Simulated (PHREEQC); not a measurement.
Part of a PHREEQC output (ion-association model, wateq4f.dat) (species under 1e-09 mol/kgw left out):

```
Initial solution 1.

-----------------------------Solution composition------------------------------

	Elements           Molality       Moles

	Ca                5.115e-03   5.115e-03
	Cl                3.639e-02   3.639e-02
	Cu(2)             8.687e-05   8.687e-05
	K                 1.120e-04   1.120e-04
	Mg                1.802e-02   1.802e-02
	Na                5.742e-02   5.742e-02
	Pb                1.931e-04   1.931e-04
	S(6)              3.414e-02   3.414e-02
	Zn                9.852e-04   9.852e-04

----------------------------Description of solution----------------------------

                                       pH  =   2.920
                                       pe  =  12.300
                        Activity of water  =   0.998
                 Ionic strength (mol/kgw)  =   1.208e-01
                       Mass of water (kg)  =   1.000e+00
                 Total alkalinity (eq/kg)  =  -2.630e-03
                       Temperature (°C)  =  25.00
                  Electrical balance (eq)  =   4.276e-03
 Percent error, 100*(Cat-|An|)/(Cat+|An|)  =   2.53
                               Iterations  =   7
                                  Total H  = 1.110151e+02
                                  Total O  = 5.564279e+01

----------------------------Distribution of species----------------------------

                                               Log       Log       Log    mole V
   Species          Molality    Activity  Molality  Activity     Gamma  cm³/mol

   H+              1.470e-03   1.202e-03    -2.833    -2.920    -0.087      0.00
   H2O             5.551e+01   9.976e-01     1.744    -0.001     0.000     18.07
Ca            5.115e-03
   Ca+2            3.317e-03   1.228e-03    -2.479    -2.911    -0.431     (0)
   CaSO4           1.781e-03   1.831e-03    -2.749    -2.737     0.012     (0)
   CaHSO4+         1.673e-05   1.289e-05    -4.777    -4.890    -0.113     (0)
Cl            3.639e-02
   Cl-             3.633e-02   2.725e-02    -1.440    -1.565    -0.125     (0)
   PbCl+           3.074e-05   2.370e-05    -4.512    -4.625    -0.113     (0)
   ZnCl+           2.018e-05   1.525e-05    -4.695    -4.817    -0.122     (0)
   CuCl+           2.000e-06   1.511e-06    -5.699    -5.821    -0.122     (0)
   PbCl2           9.955e-07   1.024e-06    -6.002    -5.990     0.012     (0)
   ZnCl2           4.233e-07   4.352e-07    -6.373    -6.361     0.012     (0)
   PbCl3-          2.875e-08   2.216e-08    -7.541    -7.654    -0.113     (0)
   CuCl2           2.151e-08   2.212e-08    -7.667    -7.655     0.012     (0)
   ZnCl3-          1.761e-08   1.331e-08    -7.754    -7.876    -0.122     (0)
Cu(2)         8.687e-05
   Cu+2            5.429e-05   2.060e-05    -4.265    -4.686    -0.421     (0)
   CuSO4           3.056e-05   3.142e-05    -4.515    -4.503     0.012     (0)
   CuCl+           2.000e-06   1.511e-06    -5.699    -5.821    -0.122     (0)
   CuCl2           2.151e-08   2.212e-08    -7.667    -7.655     0.012     (0)
K             1.120e-04
   K+              1.066e-04   7.998e-05    -3.972    -4.097    -0.125     (0)
   KSO4-           5.403e-06   4.197e-06    -5.267    -5.377    -0.110     (0)
Mg            1.802e-02
   Mg+2            1.085e-02   4.208e-03    -1.965    -2.376    -0.411     (0)
   MgSO4           7.166e-03   7.368e-03    -2.145    -2.133     0.012     (0)
Na            5.742e-02
   Na+             5.536e-02   4.271e-02    -1.257    -1.369    -0.113     (0)
   NaSO4-          2.058e-03   1.599e-03    -2.687    -2.796    -0.110     (0)
Pb            1.931e-04
   PbSO4           8.923e-05   9.174e-05    -4.050    -4.037     0.012     (0)
   Pb+2            6.188e-05   2.184e-05    -4.208    -4.661    -0.452     (0)
   PbCl+           3.074e-05   2.370e-05    -4.512    -4.625    -0.113     (0)
   Pb(SO4)2-2      1.019e-05   3.596e-06    -4.992    -5.444    -0.452     (0)
   PbCl2           9.955e-07   1.024e-06    -6.002    -5.990     0.012     (0)
   PbCl3-          2.875e-08   2.216e-08    -7.541    -7.654    -0.113     (0)
S(6)          3.414e-02
   SO4-2           2.135e-02   7.469e-03    -1.671    -2.127    -0.456     (0)
   MgSO4           7.166e-03   7.368e-03    -2.145    -2.133     0.012     (0)
   NaSO4-          2.058e-03   1.599e-03    -2.687    -2.796    -0.110     (0)
   CaSO4           1.781e-03   1.831e-03    -2.749    -2.737     0.012     (0)
   HSO4-           1.143e-03   8.731e-04    -2.942    -3.059    -0.117     (0)
   ZnSO4           3.541e-04   3.640e-04    -3.451    -3.439     0.012     (0)
   PbSO4           8.923e-05   9.174e-05    -4.050    -4.037     0.012     (0)
   Zn(SO4)2-2      6.262e-05   2.210e-05    -4.203    -4.656    -0.452     (0)
   CuSO4           3.056e-05   3.142e-05    -4.515    -4.503     0.012     (0)
   CaHSO4+         1.673e-05   1.289e-05    -4.777    -4.890    -0.113     (0)
   Pb(SO4)2-2      1.019e-05   3.596e-06    -4.992    -5.444    -0.452     (0)
   KSO4-           5.403e-06   4.197e-06    -5.267    -5.377    -0.110     (0)
Zn            9.852e-04
   Zn+2            5.479e-04   2.079e-04    -3.261    -3.682    -0.421     (0)
   ZnSO4           3.541e-04   3.640e-04    -3.451    -3.439     0.012     (0)
   Zn(SO4)2-2      6.262e-05   2.210e-05    -4.203    -4.656    -0.452     (0)
   ZnCl+           2.018e-05   1.525e-05    -4.695    -4.817    -0.122     (0)
   ZnCl2           4.233e-07   4.352e-07    -6.373    -6.361     0.012     (0)
   ZnCl3-          1.761e-08   1.331e-08    -7.754    -7.876    -0.122     (0)

------------------------------Saturation indices-------------------------------

  Phase               SI** log IAP   log K(298 K,   1 atm)

  Anglesite         1.00     -6.79   -7.79  PbSO4
  Antlerite       -12.80     -4.51    8.29  Cu3(OH)4SO4
  Atacamite        -9.52     -2.18    7.34  Cu2(OH)3Cl
  Bianchite        -4.05     -5.82   -1.76  ZnSO4:6H2O
  Brochantite     -18.70     -3.36   15.34  Cu4(OH)6SO4
  Brucite         -13.38      3.46   16.84  Mg(OH)2
  Chalcanthite     -4.18     -6.82   -2.64  CuSO4:5H2O
  Cotunnite        -3.02     -7.79   -4.77  PbCl2
  Cu(OH)2          -7.49      1.15    8.64  Cu(OH)2
  CuOCuSO4        -17.19     -5.66   11.53  CuO:CuSO4
  CuSO4            -9.82     -6.81    3.01  CuSO4
  Epsomite         -2.37     -4.51   -2.14  MgSO4:7H2O
  Goslarite        -3.86     -5.82   -1.96  ZnSO4:7H2O
  Gypsum           -0.46     -5.04   -4.58  CaSO4:2H2O
  H2(g)           -30.44    -33.59   -3.15  H2
  H2O(g)           -1.51     -0.00    1.51  H2O
  Halite           -4.52     -2.93    1.58  NaCl
  Langite         -20.15     -3.36   16.79  Cu4(OH)6SO4:H2O
  Larnakite        -5.33     -5.61   -0.28  PbO:PbSO4
  Litharge        -11.54      1.18   12.72  PbO
  Massicot        -11.73      1.18   12.91  PbO
  Melanothallite  -11.55     -7.82    3.73  CuCl2
  Minium          -39.72     33.97   73.69  Pb3O4
  Mirabilite       -3.76     -4.88   -1.11  Na2SO4:10H2O
  O2(g)           -22.31    -25.20   -2.89  O2
  Pb(OH)2          -6.97      1.18    8.15  Pb(OH)2
  Pb2O(OH)2       -23.84      2.36   26.20  PbO:Pb(OH)2
  Pb2O3           -28.24     32.80   61.04  Pb2O3
  Pb3O2SO4        -14.83     -4.43   10.40  PbSO4:2PbO
  Pb4(OH)6SO4     -24.36     -3.26   21.10  Pb4(OH)6SO4
  Pb4O3SO4        -25.35     -3.25   22.10  PbSO4:3PbO
  PbMetal         -33.53    -29.26    4.27  Pb
  PbO:0.3H2O      -11.80      1.18   12.98  PbO:0.33H2O
  Plattnerite     -17.68     31.62   49.30  PbO2
  Portlandite     -19.87      2.93   22.80  Ca(OH)2
  Tenorite         -6.47      1.15    7.62  CuO
  Thenardite       -4.69     -4.87   -0.18  Na2SO4
  Zincite(c)       -8.98      2.16   11.14  ZnO
  Zincosite        -8.82     -5.81    3.01  ZnSO4
  Zn(OH)2-a       -10.29      2.16   12.45  Zn(OH)2
  Zn(OH)2-b        -9.59      2.16   11.75  Zn(OH)2
  Zn(OH)2-c       -10.04      2.16   12.20  Zn(OH)2
  Zn(OH)2-e        -9.34      2.16   11.50  Zn(OH)2
  Zn(OH)2-g        -9.55      2.16   11.71  Zn(OH)2
  Zn2(OH)2SO4     -11.15     -3.65    7.50  Zn2(OH)2SO4
  Zn2(OH)3Cl      -15.37     -0.17   15.20  Zn2(OH)3Cl
  Zn3O(SO4)2      -28.48     -9.46   19.02  ZnO:2ZnSO4
  Zn4(OH)6SO4     -27.74      0.66   28.40  Zn4(OH)6SO4
  Zn5(OH)8Cl2     -36.69      1.81   38.50  Zn5(OH)8Cl2
  ZnCl2           -13.84     -6.81    7.03  ZnCl2
  ZnMetal         -54.04    -28.28   25.76  Zn
  ZnO(a)           -9.15      2.16   11.31  ZnO
  ZnSO4:H2O        -5.24     -5.81   -0.57  ZnSO4:H2O

**For a gas, SI = log10(fugacity). Fugacity = pressure * phi / 1 atm.
  For ideal gases, phi = 1.
```

**Question.** What share of the Na does its main species hold, and what mean charge does dissolved Na carry?

**Answer.** Na+ holds 96 % of the Na; over all its species the charge per Na is 0.93.

Precipitation was switched off in this run. The solution is supersaturated, for example in Anglesite, so a real one may precipitate; this is no full list. Complexes and solids missing from the database can't appear. Rows of some solids may be left out of the saturation table.
